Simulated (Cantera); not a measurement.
Standard-state values (1 bar) from the NASA 1993 polynomials, evaluated with Cantera. Values are per mole of reaction as written; species without (g) are pure solids or liquids, kept so even where they would boil at 1 bar. VN, VO: taken at fixed stoichiometry.

3 H(g) + VN + VO₂(g) ⇌ NH₃(g) + 2 VO, with ΔH° = -1113.7 kJ and ΔS° = -375.9 J/K at 300 K.

**Question.** How far is the shortcut ΔG° ≈ ΔH°(300 K) − T·ΔS°(300 K) from the full temperature-dependent value at 1748, 1823, 1898, 1973, 2048, 2123 K?

**Answer.** 
```tsv
T (K)	shortcut (kJ)	full (kJ)	difference (kJ)	difference in log10 K	condensed phases
1748	-456.7	-444.4	-12.3	0.37	VN(s), VO(s)
1823	-428.5	-416.1	-12.4	0.35	VN(s), VO(s)
1898	-400.3	-387.9	-12.4	0.34	VN(s), VO(s)
1973	-372.1	-359.8	-12.2	0.32	VN(s), VO(s)
2048	-343.9	-331.9	-12.0	0.31	VN(s), VO(s)
2123	-315.7	-307.2	-8.5	0.21	VN(s), VO(l)
```
The shortcut ignores heat capacities and the phase changes listed.
